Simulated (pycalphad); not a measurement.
Phase fractions of Al-9.29Si-1.05C (at.%)

Source of the numbers: pycalphad with the COST 507 light-alloy database (1999); pressure 1 atm. The data set is of 1999 and partly superseded. Phase fractions are per mole of atoms.

| T (K) | LIQUID | AL4C3 | AL8SIC7 | AL4SIC4 | FCC_A1 | DIAMOND_A4 |
|---|---|---|---|---|---|---|
| 1850 | 0.986 | 0.014 | - | - | - | - |
| 1800 | 0.982 | 0.018 | - | - | - | - |
| 1750 | 0.980 | 0.020 | - | - | - | - |
| 1700 | 0.978 | 0.022 | - | - | - | - |
| 1650 | ___ | ___ | - | - | - | - |
| 1600 | 0.976 | 0.024 | - | - | - | - |
| 1550 | 0.976 | 0.024 | - | - | - | - |
| 1500 | 0.976 | - | 0.024 | - | - | - |
| 1450 | 0.976 | - | 0.024 | - | - | - |
| 1400 | 0.976 | - | 0.024 | - | - | - |
| 1350 | 0.976 | - | 0.024 | - | - | - |
| 1300 | 0.976 | - | 0.024 | - | - | - |
| 1250 | 0.976 | - | 0.024 | - | - | - |
| 1200 | 0.976 | - | 0.024 | - | - | - |
| 1150 | 0.976 | - | 0.024 | - | - | - |
| 1100 | 0.976 | - | 0.024 | - | - | - |
| 1050 | 0.976 | - | 0.024 | - | - | - |
| 1000 | 0.976 | - | 0.024 | - | - | - |
| 950 | 0.976 | - | - | 0.024 | - | - |
| 900 | 0.976 | - | - | 0.024 | - | - |
| 850 | - | - | - | 0.024 | 0.899 | 0.077 |
| 800 | - | - | - | 0.024 | 0.895 | 0.082 |
| 750 | - | - | - | 0.024 | 0.892 | 0.085 |
| 700 | - | - | - | 0.024 | 0.889 | 0.087 |
| 650 | - | - | 0.024 | - | 0.886 | 0.090 |
| 600 | - | - | 0.024 | - | 0.885 | 0.091 |
| 550 | - | - | 0.024 | - | 0.885 | 0.091 |
| 500 | - | - | 0.024 | - | 0.885 | 0.091 |

Q: Complete the blanks.

A: 
- 1650, LIQUID: 0.977
- 1650, AL4C3: 0.023

Database names, with the compositions (at.%) that they take in these runs: AL4C3: Al 57 C 43 Si 0; AL8SIC7: Al 50 C 44 Si 6; AL4SIC4: Al 44 C 44 Si 11. FCC_A1 is fcc; DIAMOND_A4 is diamond (Si).
